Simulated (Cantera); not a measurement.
Cantera run, input and output.

```python
import numpy as np
import cantera as ct

gas = ct.Solution("gri30.yaml")
gas.TPX = 600, 2000000, {'C2H4': 1, 'O2': 1.88, 'N2': 7.05}
inlet = ct.Reservoir(gas, clone=True)
gas.equilibrate("HP")  # start burning
reactor = ct.IdealGasConstPressureReactor(gas, energy="on", clone=False)
exhaust = ct.Reservoir(gas, clone=True)
tau = [0.021, 0.0097, 0.0045, 0.0021, 0.00098, 0.00046, 0.00021, 0.0001, 4.7e-05, 2.2e-05, 1e-05][0]
for a, b in ((inlet, reactor), (reactor, exhaust)):
    ct.MassFlowController(a, b, mdot=lambda t: reactor.mass / tau)
net = ct.ReactorNet([reactor])
show = ['C2H4', 'O2', 'H2', 'NO', 'H2O', 'C2H6', 'NO2']

rows = []
print(f"{'tau/s':>10s}{'T/K':>9s}" + "".join(f"{s:>11s}" for s in show))
for tau in [0.021, 0.0097, 0.0045, 0.0021, 0.00098, 0.00046, 0.00021, 0.0001, 4.7e-05, 2.2e-05, 1e-05]:
    net.initial_time = 0.0
    net.advance(30 * tau)
    before = gas.X
    net.advance(40 * tau)
    drift = np.max(np.abs(gas.X - before) / (gas.X + 1e-9))
    rows.append([gas.T, *gas[show].X, drift])
    print(f"{tau:10.3e}{gas.T:9.1f}" + "".join(f"{x:11.3e}" for x in gas[show].X))
```

It prints:

```
     tau/s      T/K       C2H4         O2         H2         NO        H2O       C2H6        NO2
 2.100e-02   2359.0  1.739e-06  2.329e-05  6.407e-02  9.806e-05  1.161e-01  7.868e-10  1.304e-09
 9.700e-03   2358.4  3.558e-06  4.583e-05  6.374e-02  1.284e-04  1.162e-01  2.786e-09  1.838e-09
 4.500e-03   2357.6  7.175e-06  9.007e-05  6.315e-02  1.645e-04  1.164e-01  9.327e-09  2.612e-09
 2.100e-03   2356.5  1.425e-05  1.755e-04  6.217e-02  2.015e-04  1.169e-01  2.885e-08  3.696e-09
 9.800e-04   2354.9  2.792e-05  3.380e-04  6.067e-02  2.328e-04  1.176e-01  8.063e-08  5.223e-09
 4.600e-04   2351.7  5.319e-05  6.328e-04  5.866e-02  2.527e-04  1.185e-01  1.958e-07  7.409e-09
 2.100e-04   2345.1  1.006e-04  1.171e-03  5.623e-02  2.595e-04  1.195e-01  4.216e-07  1.077e-08
 1.000e-04   2333.8  1.795e-04  2.029e-03  5.384e-02  2.523e-04  1.203e-01  7.710e-07  1.538e-08
 4.700e-05   2314.1  3.223e-04  3.486e-03  5.138e-02  2.288e-04  1.208e-01  1.328e-06  2.170e-08
 2.200e-05   2280.6  6.020e-04  6.062e-03  4.873e-02  1.840e-04  1.208e-01  2.328e-06  2.915e-08
 1.000e-05   2215.6  1.301e-03  1.142e-02  4.548e-02  1.114e-04  1.197e-01  4.996e-06  3.534e-08
```

Detailed kinetics in Cantera: GRI-Mech 3.0 (53 species, 325 reactions). GRI-Mech 3.0 was tuned for natural gas; its chemistry of ethylene as a main component is partial and can be far from experiment. The pressure lies above the range GRI-Mech 3.0 was tuned for (to about 10 atm).
